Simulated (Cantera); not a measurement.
# Reactions in the system F-H-K

Source: NASA polynomial tables (part measured, part estimated), evaluated in Cantera. Values are per mole of reaction as written; species without (g) are pure solids or liquids, kept so even where they would boil at 1 bar.

2 K + 4 F(g) + H2(g) → 2 KHF2

```json
[
 {"T (K)": "300", "ΔH° (kJ)": "-2180.2", "ΔS° (J/K)": "-687.0", "ΔG° (kJ)": "-1974.1", "log10 K": "343.71", "condensed phases": "K(s), KHF2(s)"},
 {"T (K)": "1050", "ΔH° (kJ)": "-2132.5", "ΔS° (J/K)": "-607.5", "ΔG° (kJ)": "-1494.7", "log10 K": "74.35", "condensed phases": "K(l), KHF2(l)"},
 {"T (K)": "1100", "ΔH° (kJ)": "-2131.0", "ΔS° (J/K)": "-606.1", "ΔG° (kJ)": "-1464.3", "log10 K": "69.53", "condensed phases": "K(l), KHF2(l)"},
 {"T (K)": "1150", "ΔH° (kJ)": "-2129.5", "ΔS° (J/K)": "-604.7", "ΔG° (kJ)": "-1434.1", "log10 K": "65.14", "condensed phases": "K(l), KHF2(l)"},
 {"T (K)": "1200", "ΔH° (kJ)": "-2128.1", "ΔS° (J/K)": "-603.5", "ΔG° (kJ)": "-1403.8", "log10 K": "61.11", "condensed phases": "K(l), KHF2(l)"},
 {"T (K)": "1250", "ΔH° (kJ)": "-2126.7", "ΔS° (J/K)": "-602.4", "ΔG° (kJ)": "-1373.7", "log10 K": "57.40", "condensed phases": "K(l), KHF2(l)"},
 {"T (K)": "1300", "ΔH° (kJ)": "-2125.4", "ΔS° (J/K)": "-601.4", "ΔG° (kJ)": "-1343.6", "log10 K": "53.99", "condensed phases": "K(l), KHF2(l)"},
 {"T (K)": "1350", "ΔH° (kJ)": "-2124.3", "ΔS° (J/K)": "-600.5", "ΔG° (kJ)": "-1313.6", "log10 K": "50.82", "condensed phases": "K(l), KHF2(l)"}
]
```
